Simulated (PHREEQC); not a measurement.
Dissolve 0.18 mol/kgw NiSO4 at 31 °C. Closed to the air; pH follows from the charge balance.

All values are PHREEQC results (ion-association model, wateq4f.dat), not measurements.

Question: Give the saturation index SI = log(IAP/K) of Ni(OH)2 (Ni(OH)2), Morenosite (NiSO4:7H2O), Ni4(OH)6SO4 (Ni4(OH)6SO4), before anything precipitates. Which could form?

Answer: Ni(OH)2 -1.04; Morenosite -1.00; Ni4(OH)6SO4 -4.72. All of them are undersaturated. (pH 5.91.)
